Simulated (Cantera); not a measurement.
A counterflow diffusion flame at 101000 Pa, nozzles 20 mm apart: fuel side C₂H₆ : N₂ = 1 : 0.53 (molar parts) at 500 K, oxidiser side O₂ : N₂ = 0.23 : 0.77 (molar parts) at 350 K, fuel mass flux 0.82 times the oxidiser's; mixture-averaged transport, no radiation.

Detailed kinetics in Cantera: GRI-Mech 3.0 (53 species, 325 reactions). GRI-Mech 3.0 has no aromatics or soot, which form on the fuel side of real flames. The maximum strain rate includes the flame's own expansion and is several times the mean.

x: mole fraction; the columns are a selection and need not sum to one.

| oxidiser flux (kg/m²/s) | max strain (1/s) | mean strain (1/s) | T max (K) | peak x OH | peak x H | peak x NO | peak x CO | peak x C₂H₂ |
|---|---|---|---|---|---|---|---|---|
| 0.25 | 170 | 26.7 | 2101 | 0.00808 | 0.00428 | 0.000281 | 0.0653 | 0.0388 |
| 0.35 | 228 | 37.4 | 2080 | 0.00808 | 0.00457 | 0.000264 | 0.0650 | 0.0371 |
| 0.48 | 302 | 51.3 | 2061 | 0.00805 | 0.00485 | 0.000248 | 0.0646 | 0.0356 |
| 0.66 | 401 | 70.6 | 2041 | 0.00800 | 0.00513 | 0.000229 | 0.0643 | 0.0339 |
| 0.92 | 541 | 98.4 | 2024 | 0.00795 | 0.00542 | 0.000210 | 0.0642 | 0.0322 |
| 1.3 | ? | 139 | 2002 | 0.00778 | 0.00568 | ? | 0.0641 | 0.0302 |
| 1.7 | 938 | 182 | 1984 | 0.00760 | 0.00584 | 0.000164 | 0.0642 | 0.0285 |
| 2.4 | 1280 | 257 | 1957 | 0.00725 | 0.00597 | 0.000134 | 0.0646 | 0.0259 |
| 3.3 | ? | 353 | 1928 | 0.00681 | 0.00597 | ? | 0.0655 | ? |
| 4.6 | 2290 | 492 | 1891 | 0.00619 | 0.00580 | 7.32e-5 | 0.0669 | 0.0196 |

### Question
What belongs in the gaps?

### Answer

- 1.3, max strain (1/s): 737
- 1.3, peak x NO: 0.000185
- 3.3, max strain (1/s): 1700
- 3.3, peak x NO: 0.000105
- 3.3, peak x C₂H₂: 0.0231
